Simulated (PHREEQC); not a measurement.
0.042 g of hydrous ferric oxide (600 m²/g; 0.2 weak and 0.005 strong sites per Fe, Dzombak-Morel constants, diffuse double layer) in 1 kg of water with 0.005 mol/kgw of an inert sodium salt and 2.5e-05 mol CaCl2, 3.2e-06 mol CdCl2 and 1.9e-05 mol CuSO4, at 25 °C; the pH is set by adding NaOH or the inert anion's acid. Oxygen alone is held at its pressure in air (log pO2 = -0.68). No CO2 enters from the air. No solid was allowed to form.

Base run: PHREEQC, ion-association model, wateq4f.dat. Each further column changes one thing. The table gives Cu sorbed (%).

| pH | base | no electrostatic term (-no_edl) | background salt from 0.005 to 0.0005 mol/kgw | oxide from 0.042 to 0.21 g/kgw | 3.4e-05 mol/kgw NiCl2 added |
|---|---|---|---|---|---|
| 4 | 0.6 | 0.8 | 0.5 | 2.2 | 0.6 |
| 5 | 14.1 | 21.1 | 14.3 | 43.8 | 14.0 |
| 5.5 | 38.4 | 61.0 | 39.6 | 79.8 | 38.3 |
| 6.5 | 92.7 | 99.0 | 93.0 | ___ | ___ |
| 7 | 97.0 | 99.7 | 96.9 | 99.8 | ___ |
| 8 | 96.6 | 99.1 | 96.4 | 99.8 | 87.4 |
| 9 | 94.9 | 87.5 | 94.8 | 99.7 | 47.2 |
| 9.5 | 90.4 | 53.1 | 90.2 | 99.7 | 34.8 |
| 10.5 | 62.5 | 1.7 | 64.5 | ___ | 9.3 |
| 11 | 51.5 | 0.2 | 56.2 | ___ | 3.5 |
| 12 | 19.7 | 0.0 | 23.6 | ___ | 2.9 |

Q: What belongs in the gaps?

A: 
- 6.5, oxide from 0.042 to 0.21 g/kgw: 99.4
- 6.5, 3.4e-05 mol/kgw NiCl2 added: 92.5
- 7, 3.4e-05 mol/kgw NiCl2 added: 96.5
- 10.5, oxide from 0.042 to 0.21 g/kgw: 99.5
- 11, oxide from 0.042 to 0.21 g/kgw: 99.3
- 12, oxide from 0.042 to 0.21 g/kgw: 95.7

In at least one series the solution becomes supersaturated in solids that the run did not let form, among them Tenorite. The database's constant for dissolved Cu(OH)2 is higher than later reviews accept.
